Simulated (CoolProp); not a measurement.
The fluid at 298.15 K and 0.791 MPa is compressed adiabatically to 5.43 MPa with isentropic efficiency 0.8. The same conditions are run with several fluids, on thermodynamics alone (safety and materials aside).

The numbers come from the reference Helmholtz-energy equation of state of each fluid (carbonyl sulfide: Lemmon 2006; CHF3 (R23): Penoncello 2003; R1123: Akasaka 2020; ethylene: Smukala 2000) in CoolProp.

Task: Rank carbonyl sulfide, CHF3 (R23), R1123, ethylene by work (kJ/kg), highest first.

Result: ethylene (240), carbonyl sulfide (105), CHF3 (R23) (91.2), R1123 (69.3)

```tsv
fluid	final temperature (K)	final phase	final density (kg/m³)
carbonyl sulfide	469.0	gas	99.0
CHF3 (R23)	428.7	supercritical	119
R1123	402.9	supercritical	172
ethylene	447.7	supercritical	44.1
```
